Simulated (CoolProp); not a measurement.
A single-stage vapour-compression cycle with 1-butene: evaporating at 322.15 K (dew point), condensing at 363.15 K (bubble point), superheat 5 K, subcooling 8 K, compressor efficiency 0.85, no pressure losses. Each further row changes one setting.

The numbers come from the reference Helmholtz-energy equation of state, Lemmon 2005 in CoolProp. It is a short technical equation, of lower accuracy than the large ones.

```csv
case,cooling COP,pressure ratio,discharge temperature (K),refrigerating effect (kJ/kg),volumetric capacity (kJ/m³)
as stated,5.62,2.53,367.7,256,3520
evaporating temperature 327.15 K,6.66,2.23,367.6,(withheld),4080
condensing temperature 358.15 K,6.62,2.29,362.9,270,3700
subcooling 13 K,5.92,2.53,367.7,270,3700
superheat 15 K,(withheld),2.53,377.0,275,(withheld)
compressor efficiency 0.75,4.96,2.53,(withheld),256,3520
```

**Question.** Fill in the missing entries.

**Answer.** 
- evaporating temperature 327.15 K, refrigerating effect (kJ/kg): 262
- superheat 15 K, cooling COP: 5.72
- superheat 15 K, volumetric capacity (kJ/m³): 3600
- compressor efficiency 0.75, discharge temperature (K): 370.4
